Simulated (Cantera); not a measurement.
What does this Cantera script print?

```python
import numpy as np
import cantera as ct

gas_names = """
    CO2 O2
""".split()
cond_names = """
    Cu2O(s) Cu2O(L) C(gr) CuO(s)
""".split()


# ... load() reads the species with a 1 bar reference pressure and builds the phases ...
species = {s.name: s for s in load("nasa_gas.yaml", gas_names) + load("nasa_condensed.yaml", cond_names)}
# Each term lists the table entries of one substance; the one whose range holds T is used.
reactions = {
    '2 Cu2O + CO2(g) = C + 4 CuO':
        [(-2, ['Cu2O(s)', 'Cu2O(L)']), (-1, ['CO2']), (1, ['C(gr)']), (4, ['CuO(s)'])],
    '2 Cu2O + O2(g) = 4 CuO':
        [(-2, ['Cu2O(s)', 'Cu2O(L)']), (-1, ['O2']), (4, ['CuO(s)'])],
}


def pick(names, T):
    return next(species[n] for n in names if species[n].thermo.min_temp <= T <= species[n].thermo.max_temp)


results = []
for label, terms in reactions.items():
    print(label)
    print("     T/K   dH/kJ  dS/(J/K)   dG/kJ   log10 K")
    for T in [548, 748, 948, 1148, 1348]:
        used = [(nu, pick(names, T)) for nu, names in terms]
        dH = sum(nu * s.thermo.h(T) for nu, s in used) / 1e6
        dS = sum(nu * s.thermo.s(T) for nu, s in used) / 1e3
        dG = dH - T * dS / 1e3
        logK = -dG * 1e6 / (ct.gas_constant * T * np.log(10))
        results.append((label, T, dH, dS, dG, logK, [s.name for _, s in used]))
        print(f"{T:8g} {dH:8.1f} {dS:8.1f} {dG:8.1f} {logK:8.2f}")
```

Output:

```
2 Cu2O + CO2(g) = C + 4 CuO
     T/K   dH/kJ  dS/(J/K)   dG/kJ   log10 K
     548    116.3   -209.1    230.8   -22.00
     748    121.5   -200.9    271.8   -18.98
     948    126.8   -194.6    311.3   -17.15
    1148    131.9   -189.8    349.7   -15.91
    1348    136.0   -186.4    387.3   -15.01
2 Cu2O + O2(g) = 4 CuO
     T/K   dH/kJ  dS/(J/K)   dG/kJ   log10 K
     548   -277.5   -206.7   -164.2    15.65
     748   -272.5   -199.0   -123.7     8.64
     948   -267.7   -193.3    -84.5     4.65
    1148   -263.1   -188.8    -46.3     2.11
    1348   -259.3   -185.8     -8.9     0.34
```

Standard-state values (1 bar) from the NASA 1993 polynomials, evaluated with Cantera. Condensed species are held in their standard states even where they would react or evaporate.
